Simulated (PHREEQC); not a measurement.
PHREEQC input (ion-association model, wateq4f.dat):

```
SOLUTION 1
  temp 25
  units mol/kgw
  pH 7 charge
  S(6) 0.04
  Fe(2) 0.04
  Cl 0.1114
  Ca 0.053
  Na 0.0054
END
```

Output (species under 1e-10 mol/kgw left out):

```
Initial solution 1.

-----------------------------Solution composition------------------------------

	Elements           Molality       Moles

	Ca                5.300e-02   5.300e-02
	Cl                1.114e-01   1.114e-01
	Fe(2)             4.000e-02   4.000e-02
	Na                5.400e-03   5.400e-03
	S(6)              4.000e-02   4.000e-02

----------------------------Description of solution----------------------------

                                       pH  =   5.861      Charge balance
                                       pe  =   4.000
                        Activity of water  =   0.996
                 Ionic strength (mol/kgw)  =   2.387e-01
                       Mass of water (kg)  =   1.000e+00
                 Total alkalinity (eq/kg)  =  -1.720e-14
                       Temperature (°C)  =  25.00
                  Electrical balance (eq)  =   6.289e-10
 Percent error, 100*(Cat-|An|)/(Cat+|An|)  =   0.00
                               Iterations  =   6
                                  Total H  = 1.110124e+02
                                  Total O  = 5.566622e+01

----------------------------Distribution of species----------------------------

                                               Log       Log       Log    mole V
   Species          Molality    Activity  Molality  Activity     Gamma  cm³/mol

   H+              1.741e-06   1.377e-06    -5.759    -5.861    -0.102      0.00
   OH-             1.046e-08   7.241e-09    -7.981    -8.140    -0.160     (0)
   H2O             5.551e+01   9.961e-01     1.744    -0.002     0.000     18.07
Ca            5.300e-02
   Ca+2            4.064e-02   1.246e-02    -1.391    -1.905    -0.514     (0)
   CaSO4           1.236e-02   1.306e-02    -1.908    -1.884     0.024     (0)
   CaHSO4+         1.424e-07   1.053e-07    -6.847    -6.977    -0.131     (0)
   CaOH+           2.003e-09   1.495e-09    -8.698    -8.825    -0.127     (0)
Cl            1.114e-01
   Cl-             1.100e-01   7.683e-02    -0.958    -1.114    -0.156     (0)
   FeCl+           1.372e-03   9.983e-04    -2.863    -3.001    -0.138     (0)
Fe(2)         4.000e-02
   Fe+2            3.030e-02   9.413e-03    -1.519    -2.026    -0.508     (0)
   FeSO4           8.322e-03   8.792e-03    -2.080    -2.056     0.024     (0)
   FeCl+           1.372e-03   9.983e-04    -2.863    -3.001    -0.138     (0)
   FeOH+           2.960e-06   2.153e-06    -5.529    -5.667    -0.138     (0)
   FeHSO4+         1.076e-07   7.959e-08    -6.968    -7.099    -0.131     (0)
Na            5.400e-03
   Na+             5.262e-03   3.866e-03    -2.279    -2.413    -0.134     (0)
   NaSO4-          1.384e-04   1.018e-04    -3.859    -3.992    -0.133     (0)
S(6)          4.000e-02
   SO4-2           1.918e-02   5.253e-03    -1.717    -2.280    -0.563     (0)
   CaSO4           1.236e-02   1.306e-02    -1.908    -1.884     0.024     (0)
   FeSO4           8.322e-03   8.792e-03    -2.080    -2.056     0.024     (0)
   NaSO4-          1.384e-04   1.018e-04    -3.859    -3.992    -0.133     (0)
   HSO4-           9.813e-07   7.033e-07    -6.008    -6.153    -0.145     (0)
   CaHSO4+         1.424e-07   1.053e-07    -6.847    -6.977    -0.131     (0)
   FeHSO4+         1.076e-07   7.959e-08    -6.968    -7.099    -0.131     (0)

------------------------------Saturation indices-------------------------------

  Phase               SI** log IAP   log K(298 K,   1 atm)

  Gypsum            0.39     -4.19   -4.58  CaSO4:2H2O
  H2(g)           -19.72    -22.87   -3.15  H2
  H2O(g)           -1.51     -0.00    1.51  H2O
  Halite           -5.11     -3.53    1.58  NaCl
  Melanterite      -2.11     -4.32   -2.21  FeSO4:7H2O
  Mirabilite       -6.01     -7.12   -1.11  Na2SO4:10H2O
  O2(g)           -43.75    -46.64   -2.89  O2
  Portlandite     -12.99      9.81   22.80  Ca(OH)2
  Thenardite       -6.93     -7.11   -0.18  Na2SO4

**For a gas, SI = log10(fugacity). Fugacity = pressure * phi / 1 atm.
  For ideal gases, phi = 1.
```

Precipitation was switched off in this run. Saturation is exceeded, for instance for Gypsum; the values hold only as long as no solid forms. Rows of some solids may be left out of the saturation table. The pe isn't typed and stays at its default of 4, so the indices of metals, sulfur and redox gases mean little.
